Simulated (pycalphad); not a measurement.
An equivalent pycalphad script:

```python
from pycalphad import Database, equilibrium, calculate, variables as v
import numpy as np
db = Database('COST507.tdb')
comps = ['TI', 'MN', 'FE', 'SI', 'VA']
phases = ['ALPHA_TIMN', 'BCC_B2', 'BETA_TIMN', 'CBCC_A12', 'CUB_A13', 'DIAMOND_A4', 'FCC_A1', 'FE2SI', 'FE5SI3', 'FESI', 'FESI2_H', 'FESI2_L', 'FETI', 'HCP_A3', 'LAVES_C14', 'LIQUID', 'MN11SI19', 'MN3SI', 'MN3TI', 'MN4TI', 'MN5SI3', 'MN6SI', 'MN9SI2', 'MNSI', 'SI2TI', 'SI3TI5', 'SI4TI5', 'SITI', 'SITI3']
eq = equilibrium(db, comps, phases, {v.X('MN'): 0.1068, v.X('FE'): 0.1166, v.X('SI'): 0.0225, v.T: np.arange(2250, 499, -40), v.P: 101325, v.N: 1}, output=['HM', 'SM'])
```

Source of the numbers: pycalphad with the COST 507 light-alloy database (1999); pressure 1 atm. The database dates from 1999; later assessments differ in places, in temperatures and in the compounds included. Not assessed as a whole: an extrapolation from subsystems, which can miss ternary compounds. Phase fractions are per mole of atoms. Kinetics are ignored, which matters at the lower temperatures.

Results at three of the temperatures:

```
T = 2250.00 K, P = 101325 Pa, N = 1 mol of atoms
G = -174573 J/mol, H = 74409 J/mol, S = 110.66 J/(mol K)  (SER reference)
chemical potentials (J/mol): Ti -157990, Mn -199163, Fe -226422, Si -344971
phase             fraction      x(Ti)      x(Mn)      x(Fe)      x(Si)
LIQUID              1.0000     0.7541     0.1068     0.1166     0.0225
```

```
T = 1530.00 K, P = 101325 Pa, N = 1 mol of atoms
G = -100828 J/mol, H = 42070 J/mol, S = 93.40 J/(mol K)  (SER reference)
chemical potentials (J/mol): Ti -87213, Mn -116291, Fe -142292, Si -268848
phase             fraction      x(Ti)      x(Mn)      x(Fe)      x(Si)
LIQUID              1.0000     0.7541     0.1068     0.1166     0.0225
```

```
T = 530.00 K, P = 101325 Pa, N = 1 mol of atoms
G = -28922 J/mol, H = -3864 J/mol, S = 47.28 J/(mol K)  (SER reference)
chemical potentials (J/mol): Ti -18213, Mn -34461, Fe -58200, Si -209810
phase             fraction      x(Ti)      x(Mn)      x(Fe)      x(Si)
HCP_A3              0.5479     0.9974   0.000123   3.05e-06     0.0025
LAVES_C14           0.2721     0.3545     0.3923     0.2532       none
FETI                0.0954     0.5000       none     0.5000       none
SITI3               0.0846     0.7500       none       none     0.2500
```

Changes of the phase set, refined by bisection:

```tsv
T (°C)	phases above	phases below
1213.7	liquid	bcc + liquid
1069.8	bcc + liquid	bcc
944.4	bcc	bcc + SI3TI5
851.2	bcc + SI3TI5	bcc + LAVES_C14 + SI3TI5
738.8	bcc + LAVES_C14 + SI3TI5	bcc + LAVES_C14 + SI3TI5 + SITI3
738.7	bcc + LAVES_C14 + SI3TI5 + SITI3	bcc + LAVES_C14 + SITI3
503.4	bcc + LAVES_C14 + SITI3	bcc + hcp + LAVES_C14 + SITI3
503.1	bcc + hcp + LAVES_C14 + SITI3	hcp + LAVES_C14 + SITI3
501.5	hcp + LAVES_C14 + SITI3	FETI + hcp + LAVES_C14 + SITI3
```

Database names, with the compositions (at.%) that they take in these runs: SI3TI5: Ti 63 Si 37; LAVES_C14: Ti 35-43 Mn 27-39 Fe 25-30; SITI3: Ti 75 Si 25; FETI: Ti 50 Fe 50. HCP_A3 is hcp. An entry "none" or "no" means that the model of the phase leaves that element out.
